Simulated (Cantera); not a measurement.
Standard-state values (1 bar) from the NASA 1993 polynomials, evaluated with Cantera. Values are per mole of reaction as written; species without (g) are pure solids or liquids, kept so even where they would boil at 1 bar. TiC: taken at fixed stoichiometry.

Task: Between 350 and 550 K, where is each reaction favourable under standard conditions?
- 2 TiCl3(g) + 5 C2H4(g) → 2 TiC + 3 C2H6(g) + 2 CHCl3(g)
- 2 Ti + CCl4(g) → TiC + TiCl4

Result: 
- 2 TiCl3(g) + 5 C2H4(g) → 2 TiC + 3 C2H6(g) + 2 CHCl3(g): ΔG° is 132 kJ at 350 K and 212 kJ at 550 K; it stays positive (K < 1). ΔH° is -8 kJ and ΔS° -400 J/K at 550 K.
- 2 Ti + CCl4(g) → TiC + TiCl4: ΔG° is -859 kJ at 350 K and -844 kJ at 550 K; it stays negative (K > 1). ΔH° is -882 kJ and ΔS° -69 J/K at 550 K.
